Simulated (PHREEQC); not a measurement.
Solution (40 °C): 0.0065 mol SrCl2, 0.0011 mol Na2SO4 and 0.031 mol MgSO4 per kg of water. Closed to the air; pH follows from the charge balance.

The numbers come from PHREEQC with the ion-association model, phreeqc.dat.

Precipitation was switched off in this run.

Q: What ionic strength does the model give?

A: ionic strength 0.0805 mol/kgw.

Q: In which forms is Na present?

A: Na+ 97 %, NaSO4- 3.2 % of the Na.

Examples of supersaturated solids here: Celestite. Others may be too. At this temperature some constants are extrapolated from 25 °C, and those without enthalpy data are left unchanged.
